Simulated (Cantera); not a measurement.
A closed system holds: 1 mol Ti, 61 mol N2, 27 mol H2, at 1877 °C and 13.3 mbar.

Method: chemical equilibrium by Gibbs-energy minimisation in Cantera with the NASA 1993 tables (ideal gas, pure condensed phases). Candidate condensed phases: Ti, TiN; 10 gas species. TiN: taken at fixed stoichiometry. Kinetics and transport are ignored.

Base state: N2 0.685, H2 0.296, H 0.0199, Ti 2.70e-5 (mole fractions); condensed: TiN(s).

Question: What changes in the equilibrium state with this change: temperature from 1877 °C to 927 °C?

Answer: 
| species | before | after |
|---|---|---|
| N2 | 0.685 | 0.691 |
| H2 | 0.296 | 0.309 |
| H | 0.0199 | 9.49e-7 |
| Ti | 2.70e-5 | <1e-9 |
| TiN(s), mol | 0.998 | 1.00 |
